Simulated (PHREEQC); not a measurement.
Predominance of Mn at 25 °C: total Mn 0.0005 mol/kgw, in an inert sodium salt; pH is set by adding NaOH or an inert acid, and the ionic strength runs from 0.10 to 0.25 mol/kgw over the map. No CO2 enters from the air. The second axis is pe, inside the stability field of water, with full redox equilibrium. Only these solids could form: Pyrochroite, Pyrolusite, Manganite, Hausmannite, Bixbyite.  Each point names the form that holds most of the Mn.

Equilibrium calculation in PHREEQC: ion-association model, wateq4f.dat.

**Question.** At pe = -4, how does the predominant form change with pH (grid from 5 to 13, step 1)?

**Answer.** Mn+2 at pH 5 to 9; Pyrochroite (solid) at pH 10 to 11; Hausmannite (solid) at pH 12 to 13.

**Question.** At pe = 11, how does the predominant form change with pH (grid from 1 to 9, step 1)?

**Answer.** Mn+2 at pH 1 to 5; Pyrolusite (solid) at pH 6 to 9.

Phases and species missing from the database can't appear, and slow reactions may keep a real system off this map.
